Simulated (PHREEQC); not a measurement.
PHREEQC input (ion-association model, phreeqc.dat):

```
SOLUTION 1
  temp 20
  units mol/kgw
  pH 7 charge
  S(6) 0.164
  Mn(2) 0.038
  Mg 0.11
END
```

Output (species under 1e-12 mol/kgw left out):

```
Initial solution 1.

-----------------------------Solution composition------------------------------

	Elements           Molality       Moles

	Mg                1.100e-01   1.100e-01
	Mn(2)             3.800e-02   3.800e-02
	S(6)              1.640e-01   1.640e-01

----------------------------Description of solution----------------------------

                                       pH  =   2.024      Charge balance
                                       pe  =   4.000
    Specific Conductance (µS/cm,  20°C)  = 13258
                        Density (g/cm³)  =   1.01751
                               Volume (L)  =   1.00298
                        Activity of water  =   0.996
                 Ionic strength (mol/kgw)  =   3.056e-01
                       Mass of water (kg)  =   1.000e+00
                 Total alkalinity (eq/kg)  =  -3.200e-02
                       Temperature (°C)  =  20.00
                  Electrical balance (eq)  =  -5.145e-10
 Percent error, 100*(Cat-|An|)/(Cat+|An|)  =  -0.00
                               Iterations  =   9
                                  Total H  = 1.110444e+02
                                  Total O  = 5.616222e+01

----------------------------Distribution of species----------------------------

                                               Log       Log       Log    mole V
   Species          Molality    Activity  Molality  Activity     Gamma  cm³/mol

   H+              1.208e-02   9.454e-03    -1.918    -2.024    -0.106      0.00
   OH-             1.069e-12   7.210e-13   -11.971   -12.142    -0.171     -3.53
   H2O             5.551e+01   9.957e-01     1.744    -0.002     0.000     18.05
Mg            1.100e-01
   MgSO4           5.704e-02   6.120e-02    -1.244    -1.213     0.031      5.63
   Mg+2            5.296e-02   1.678e-02    -1.276    -1.775    -0.499    -20.62
   MgOH+           5.450e-12   4.055e-12   -11.264   -11.392    -0.128     (0)
Mn(2)         3.800e-02
   Mn+2            2.139e-02   6.228e-03    -1.670    -2.206    -0.536    -17.26
   MnSO4           1.661e-02   1.782e-02    -1.780    -1.749     0.031     24.92
   MnOH+           1.562e-11   1.114e-11   -10.806   -10.953    -0.147     (0)
S(6)          1.640e-01
   SO4-2           7.043e-02   1.773e-02    -1.152    -1.751    -0.599     15.68
   MgSO4           5.704e-02   6.120e-02    -1.244    -1.213     0.031      5.63
   HSO4-           1.992e-02   1.465e-02    -1.701    -1.834    -0.134     40.36
   MnSO4           1.661e-02   1.782e-02    -1.780    -1.749     0.031     24.92

------------------------------Saturation indices-------------------------------

  Phase               SI** log IAP   log K(293 K,   1 atm)

  H2(g)           -12.09    -15.18   -3.09  H2
  H2O(g)           -1.64     -0.00    1.63  H2O
  Hausmannite     -44.72     17.57   62.29  Mn3O4
  Manganite       -17.48      7.86   25.34  MnOOH
  O2(g)           -60.82    -63.67   -2.85  O2
  Pyrochroite     -13.36      1.84   15.20  Mn(OH)2
  Pyrolusite      -28.31     13.89   42.19  MnO2:H2O

**For a gas, SI = log10(fugacity). Fugacity = pressure * phi / 1 atm.
  For ideal gases, phi = 1.
```

Precipitation was switched off in this run. Species that the database lacks are ignored. Rows of some solids may be left out of the saturation table. The pe isn't typed and stays at its default of 4, so the indices of metals, sulfur and redox gases mean little.
